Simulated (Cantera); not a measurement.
Mixture: C2H4 : O2 : N2 = 1 : 1.76 : 6.64 (molar parts), equivalence ratio 1.7, at 225 Torr, adiabatic and at constant volume. Ignition delay is the time to a rise of 400 K.

Detailed kinetics in Cantera: GRI-Mech 3.0 (53 species, 325 reactions). GRI-Mech 3.0 was tuned for natural gas; its chemistry of ethylene as a main component is partial and can be far from experiment.

What does this change do: pressure from 225 Torr to 1950 Torr?


| quantity | before | after |
|---|---|---|
| delay at 1050 K | 30.4 ms | 53.2 ms |
| delay at 1150 K | 1.50 ms | 2.74 ms |
| delay at 1250 K | 0.353 ms | 0.203 ms |
| delay at 1350 K | 0.169 ms | 36.5 µs |
| apparent activation energy between 1300 and 1400 K | 91 kJ/mol | 180 kJ/mol |

What does this change do: 0.64 parts CO2 added?


```csv
quantity,before,after
delay at 1050 K,30.4 ms,34.6 ms
delay at 1150 K,1.50 ms,1.60 ms
delay at 1250 K,0.353 ms,0.366 ms
delay at 1350 K,0.169 ms,0.175 ms
apparent activation energy between 1300 and 1400 K,91 kJ/mol,91 kJ/mol
```
